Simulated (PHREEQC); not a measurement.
PHREEQC input (ion-association model, phreeqc.dat):

```
SOLUTION 1
  temp 70
  units mol/kgw
  pH 7 charge
  F 0.158
  N(-3) 0.074
  S(6) 0.01
END
```

Output (species under 1e-10 mol/kgw left out):

```
Initial solution 1.

-----------------------------Solution composition------------------------------

	Elements           Molality       Moles

	F                 1.580e-01   1.580e-01
	N(-3)             7.400e-02   7.400e-02
	S(6)              1.000e-02   1.000e-02

----------------------------Description of solution----------------------------

                                       pH  =   3.098      Charge balance
                                       pe  =   4.000
    Specific Conductance (µS/cm,  70°C)  = 16298
                        Density (g/cm³)  =   0.98012
                               Volume (L)  =   1.02579
                        Activity of water  =   0.996
                 Ionic strength (mol/kgw)  =   7.962e-02
                       Mass of water (kg)  =   1.000e+00
                 Total alkalinity (eq/kg)  =  -1.040e-01
                       Temperature (°C)  =  70.00
                  Electrical balance (eq)  =  -2.372e-13
 Percent error, 100*(Cat-|An|)/(Cat+|An|)  =  -0.00
                               Iterations  =   8
                                  Total H  = 1.114124e+02
                                  Total O  = 5.554622e+01

----------------------------Distribution of species----------------------------

                                               Log       Log       Log    mole V
   Species          Molality    Activity  Molality  Activity     Gamma  cm³/mol

   H+              9.708e-04   7.984e-04    -3.013    -3.098    -0.085      0.00
   OH-             2.647e-10   2.016e-10    -9.577    -9.696    -0.118     -3.79
   H2O             5.551e+01   9.962e-01     1.744    -0.002     0.000     18.43
F             1.580e-01
   HF              8.689e-02   8.850e-02    -1.061    -1.053     0.008     13.74
   F-              4.042e-02   3.079e-02    -1.393    -1.512    -0.118     -1.82
   HF2-            1.534e-02   1.192e-02    -1.814    -1.924    -0.109     22.85
N(-3)         7.400e-02
   NH4+            7.172e-02   5.350e-02    -1.144    -1.272    -0.127     18.37
   NH4SO4-         2.280e-03   1.772e-03    -2.642    -2.752    -0.109     45.88
   NH3             5.836e-07   5.944e-07    -6.234    -6.226     0.008     24.63
S(6)          1.000e-02
   SO4-2           6.926e-03   2.571e-03    -2.160    -2.590    -0.430     17.08
   NH4SO4-         2.280e-03   1.772e-03    -2.642    -2.752    -0.109     45.88
   HSO4-           7.939e-04   6.170e-04    -3.100    -3.210    -0.109     41.73

------------------------------Saturation indices-------------------------------

  Phase               SI** log IAP   log K(343 K,   1 atm)

  H2(g)           -14.38    -17.51   -3.14  H2
  H2O(g)           -0.52     -0.00    0.51  H2O
  NH3(g)           -7.23     -6.23    1.00  NH3
  O2(g)           -41.65    -44.74   -3.09  O2

**For a gas, SI = log10(fugacity). Fugacity = pressure * phi / 1 atm.
  For ideal gases, phi = 1.
```

Precipitation was switched off in this run. Away from 25 °C the constants follow the database's enthalpies or fits; those with neither stay at their 25 °C values. Rows of some solids may be left out of the saturation table. The pe isn't typed and stays at its default of 4, so the indices of metals, sulfur and redox gases mean little. The printed conductance leaves out ions that have no diffusion coefficient in the database. Solids whose constants lack an enthalpy keep their 25 °C log K in the table.
